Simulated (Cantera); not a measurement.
A perfectly stirred reactor is fed with C₂H₄ : O₂ : N₂ : CO₂ = 1 : 2.31 : 14 : 0.91 (molar parts), equivalence ratio 1.3, at 0.780 atm; it is adiabatic with a 450 K inlet, and is followed from long to short residence time, starting on the burning branch (τ in s: 0.24, 0.11, 0.052, 0.024, 0.011, 0.0053, 0.0025, 0.0011, 0.00053, 0.00025, 0.00012, 5.4e-05).

Computed with Cantera and GRI-Mech 3.0 (53 species, 325 reactions). GRI-Mech 3.0 was tuned for natural gas; its chemistry of ethylene as a main component is partial and can be far from experiment.

Problem. Predict: blow-out, bracketed by the residence times tried; x(C₂H₄) at τ = 0.240 s; x(O₂) at τ = 0.240 s; x(CO₂) at τ = 0.240 s; x(H₂O₂) at τ = 0.240 s; x(CH₂O) at τ = 0.240 s; x(C₂H₄) at τ = 2.50 ms; x(O₂) at τ = 2.50 ms; x(CO₂) at τ = 2.50 ms; x(H₂O₂) at τ = 2.50 ms; x(CH₂O) at τ = 2.50 ms.

Solution. 
| Property | Value |
|---|---|
| blow-out, bracketed by the residence times tried | burning at 0.250 ms, out at 0.120 ms |
| x(C₂H₄) at τ = 0.240 s | 3.61e-6 |
| x(O₂) at τ = 0.240 s | 0.000137 |
| x(CO₂) at τ = 0.240 s | 0.0951 |
| x(H₂O₂) at τ = 0.240 s | 8.90e-9 |
| x(CH₂O) at τ = 0.240 s | 5.11e-7 |
| x(C₂H₄) at τ = 2.50 ms | 7.68e-5 |
| x(O₂) at τ = 2.50 ms | 0.00258 |
| x(CO₂) at τ = 2.50 ms | 0.0922 |
| x(H₂O₂) at τ = 2.50 ms | 9.41e-8 |
| x(CH₂O) at τ = 2.50 ms | 6.33e-6 |
